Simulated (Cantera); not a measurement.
Input: 1 mol Fe₂O₃, a varied amount of O₂, 7.4 mol CO₂, held at 13.3 mbar.

Equilibrium computed with Cantera from the NASA thermochemical tables; the gas is ideal and each condensed phase is pure. Candidate condensed phases: C, Fe, Fe(CO)₅, FeO, Fe₂O₃, Fe₃O₄; 15 gas species. Mutual solubility and eutectic melting of coexisting phases are not modelled. Rates play no part.

Q: What condenses at these points (T in K, n(O₂) in mol): (1425, 0.27); (1350, 0.14); (1500, 0.17); (1350, 0.31); (1350, 0.49); (1500, 0.23)?

A: 
```
T (K)  n(O₂) in mol  condensed phases  Fe condensed (%)
-----  ------------  ----------------  ----------------
1425           0.27     Fe₂O₃ + Fe₃O₄             100.0
1350           0.14             Fe₂O₃             100.0
1500           0.17             Fe₃O₄             100.0
1350           0.31             Fe₂O₃             100.0
1350           0.49             Fe₂O₃             100.0
1500           0.23             Fe₃O₄             100.0
```
